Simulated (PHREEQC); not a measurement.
Part of a PHREEQC output (ion-association model, wateq4f.dat) (species under 1e-09 mol/kgw left out):

```
Initial solution 1.

-----------------------------Solution composition------------------------------

	Elements           Molality       Moles

	B                 1.700e-01   1.700e-01
	F                 8.000e-02   8.000e-02
	N(5)              2.300e-04   2.300e-04
	Si                1.100e-02   1.100e-02

----------------------------Description of solution----------------------------

                                       pH  =   1.714      Charge balance
                                       pe  =   4.000
                        Activity of water  =   0.997
                 Ionic strength (mol/kgw)  =   2.397e-02
                       Mass of water (kg)  =   1.000e+00
                 Total alkalinity (eq/kg)  =  -8.023e-02
                       Temperature (°C)  =  20.00
                  Electrical balance (eq)  =  -3.390e-11
 Percent error, 100*(Cat-|An|)/(Cat+|An|)  =  -0.00
                               Iterations  =  17
                                  Total H  = 1.115345e+02
                                  Total O  = 5.600480e+01

----------------------------Distribution of species----------------------------

                                               Log       Log       Log    mole V
   Species          Molality    Activity  Molality  Activity     Gamma  cm³/mol

   H+              2.184e-02   1.930e-02    -1.661    -1.714    -0.054      0.00
   H2O             5.551e+01   9.965e-01     1.744    -0.002     0.000     18.05
B             1.700e-01
   H3BO3           1.527e-01   1.536e-01    -0.816    -0.814     0.002     (0)
   BF4-            1.414e-02   1.205e-02    -1.850    -1.919    -0.069     (0)
   BF3OH-          2.079e-03   1.771e-03    -2.682    -2.752    -0.069     (0)
   BF2(OH)2-       1.042e-03   8.878e-04    -2.982    -3.052    -0.069     (0)
   BF(OH)3-        5.825e-06   4.963e-06    -5.235    -5.304    -0.069     (0)
   H2BO3-          4.898e-09   4.174e-09    -8.310    -8.379    -0.069     (0)
F             8.000e-02
   BF4-            1.414e-02   1.205e-02    -1.850    -1.919    -0.069     (0)
   HF              2.254e-03   2.267e-03    -2.647    -2.645     0.002     (0)
   SiF6-2          2.124e-03   1.195e-03    -2.673    -2.923    -0.250     (0)
   BF3OH-          2.079e-03   1.771e-03    -2.682    -2.752    -0.069     (0)
   BF2(OH)2-       1.042e-03   8.878e-04    -2.982    -3.052    -0.069     (0)
   F-              9.978e-05   8.562e-05    -4.001    -4.067    -0.066     (0)
   H2F2            1.591e-05   1.600e-05    -4.798    -4.796     0.002     (0)
   BF(OH)3-        5.825e-06   4.963e-06    -5.235    -5.304    -0.069     (0)
   HF2-            8.323e-07   7.141e-07    -6.080    -6.146    -0.066     (0)
N(5)          2.300e-04
   NO3-            2.300e-04   1.967e-04    -3.638    -3.706    -0.068     (0)
Si            1.100e-02
   H4SiO4          8.876e-03   8.925e-03    -2.052    -2.049     0.002     (0)
   SiF6-2          2.124e-03   1.195e-03    -2.673    -2.923    -0.250     (0)

------------------------------Saturation indices-------------------------------

  Phase               SI** log IAP   log K(293 K,   1 atm)

  Chalcedony        1.56     -2.05   -3.61  SiO2
  Cristobalite      1.61     -2.05   -3.66  SiO2
  H2(g)           -11.43    -14.56   -3.13  H2
  H2O(g)           -1.64     -0.00    1.64  H2O
  O2(g)           -62.06    -64.91   -2.85  O2
  Quartz            2.01     -2.05   -4.06  SiO2
  Silicagel         1.03     -2.05   -3.07  SiO2
  SiO2(a)           0.71     -2.05   -2.75  SiO2

**For a gas, SI = log10(fugacity). Fugacity = pressure * phi / 1 atm.
  For ideal gases, phi = 1.
```

**Question.** What share of the Si does its main species hold, and what mean charge does dissolved Si carry?

**Answer.** H4SiO4 holds 81 % of the Si; over all its species the charge per Si is -0.39.

This is a speciation only: nothing precipitates in the calculation. Examples of supersaturated solids here: SiO2(a), Quartz (slow to form). Others may be too. SiF6-2 is the database's only silicon fluoride. Real BF4- forms and hydrolyses slowly; the run takes it at equilibrium. Rows of some solids may be left out of the saturation table. The pe isn't typed and stays at its default of 4, so the indices of metals, sulfur and redox gases mean little.
